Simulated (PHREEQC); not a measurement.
Solution (20 °C): 0.0066 mol K2HPO4, 0.00022 mol H3AsO4 and 0.00064 mol Na2CO3 per kg of water. Closed to the air; pH follows from the charge balance.

The numbers come from PHREEQC with the ion-association model, wateq4f.dat.

No solid was allowed to form.

Problem. Order these C species by the share of C that they hold, largest first: NaCO3-, HCO3-, CO3-2.

Solution. HCO3- (77 %), CO3-2 (23 %), NaCO3- (0.24 %)

The pH is 9.68 and the ionic strength 0.0213 mol/kgw. Species that the database lacks are ignored. H3PO4, which wateq4f.dat lacks, is added to it with the constant of phreeqc.dat.
